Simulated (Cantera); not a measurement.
An adiabatic, constant-pressure homogeneous reactor starts with 6.43 % C₂H₄, 19.7 % O₂, 73.9 % N₂, at 1348 K and 0.740 bar.

Computed with Cantera and GRI-Mech 3.0 (53 species, 325 reactions). GRI-Mech 3.0 was tuned for natural gas; its chemistry of ethylene as a main component is partial and can be far from experiment.

Predict: time of steepest temperature rise; temperature at 6.00 s; equilibrium temperature; x(O₂) at 6.00 s; x(NO) at 6.00 s; x(N₂O) at 6.00 s; x(HCO) at 6.00 s.


```json
{
 "time_of_steepest_temperature_rise": "98.3 µs",
 "temperature at 6.00 s": "2733 K",
 "equilibrium_temperature": "2733 K",
 "x(O₂) at 6.00 s": "0.0256 (gas-phase equilibrium 0.0256)",
 "x(NO) at 6.00 s": "0.0110 (gas-phase equilibrium 0.0110)",
 "x(N₂O) at 6.00 s": "4.99e-7 (gas-phase equilibrium 4.99e-7)",
 "x(HCO) at 6.00 s": "3.49e-8 (gas-phase equilibrium 3.49e-8)"
}
```
